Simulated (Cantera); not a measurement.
## Adiabatic ignition

An adiabatic, constant-pressure homogeneous reactor starts with C2H4 : O2 : N2 = 1 : 3.49 : 13.1 (molar parts), equivalence ratio 0.86, at 1498 K and 1.00 bar.

Model: GRI-Mech 3.0 (53 species, 325 reactions), integrated in Cantera. GRI-Mech 3.0 was tuned for natural gas; its chemistry of ethylene as a main component is partial and can be far from experiment.

```json
[
 {"t (s)": "1.00e-6", "T (K)": "1498", "x C2H4": "0.0568", "x O2": "0.198", "x C2H": "<1e-12", "x H2": "5.50e-7", "x C2H2": "5.49e-7"},
 {"t (s)": "3.43e-6", "T (K)": "1498", "x C2H4": "0.0568", "x O2": "0.198", "x C2H": "<1e-12", "x H2": "1.89e-6", "x C2H2": "1.88e-6"},
 {"t (s)": "1.17e-5", "T (K)": "1498", "x C2H4": "0.0568", "x O2": "0.198", "x C2H": "<1e-12", "x H2": "7.31e-6", "x C2H2": "6.63e-6"},
 {"t (s)": "4.03e-5", "T (K)": "2347", "x C2H4": "1.69e-9", "x O2": "0.0641", "x C2H": "2.41e-9", "x H2": "0.0105", "x C2H2": "4.90e-8"},
 {"t (s)": "0.000138", "T (K)": "2571", "x C2H4": "<1e-12", "x O2": "0.0476", "x C2H": "<1e-12", "x H2": "0.0115", "x C2H2": "<1e-12"},
 {"t (s)": "0.000473", "T (K)": "2757", "x C2H4": "<1e-12", "x O2": "0.0432", "x C2H": "<1e-12", "x H2": "0.00864", "x C2H2": "<1e-12"},
 {"t (s)": "0.00162", "T (K)": "2766", "x C2H4": "<1e-12", "x O2": "0.0401", "x C2H": "<1e-12", "x H2": "0.00844", "x C2H2": "<1e-12"},
 {"t (s)": "0.00555", "T (K)": "2761", "x C2H4": "<1e-12", "x O2": "0.0382", "x C2H": "<1e-12", "x H2": "0.00848", "x C2H2": "<1e-12"},
 {"t (s)": "0.0190", "T (K)": "2761", "x C2H4": "<1e-12", "x O2": "0.0381", "x C2H": "<1e-12", "x H2": "0.00849", "x C2H2": "<1e-12"},
 {"t (s)": "0.0652", "T (K)": "2761", "x C2H4": "<1e-12", "x O2": "0.0381", "x C2H": "<1e-12", "x H2": "0.00849", "x C2H2": "<1e-12"},
 {"t (s)": "0.224", "T (K)": "2761", "x C2H4": "<1e-12", "x O2": "0.0381", "x C2H": "<1e-12", "x H2": "0.00849", "x C2H2": "<1e-12"},
 {"t (s)": "0.766", "T (K)": "2761", "x C2H4": "<1e-12", "x O2": "0.0381", "x C2H": "<1e-12", "x H2": "0.00849", "x C2H2": "<1e-12"},
 {"t (s)": "2.63", "T (K)": "2761", "x C2H4": "<1e-12", "x O2": "0.0381", "x C2H": "<1e-12", "x H2": "0.00849", "x C2H2": "<1e-12"},
 {"t (s)": "9.00", "T (K)": "2761", "x C2H4": "<1e-12", "x O2": "0.0381", "x C2H": "<1e-12", "x H2": "0.00849", "x C2H2": "<1e-12"}
]
```
x: mole fraction; the columns are a selection and need not sum to one.

The time of steepest temperature rise is 36.5 µs and the temperature at 9.00 s is 2761 K. The equilibrium temperature comes out as 2761 K and the x(C2H4) at 9.00 s is <1e-12 (gas-phase equilibrium <1e-12). The x(O2) at 9.00 s is 0.0381 (gas-phase equilibrium 0.0381) and the x(C2H) at 9.00 s comes out as <1e-12 (gas-phase equilibrium <1e-12).
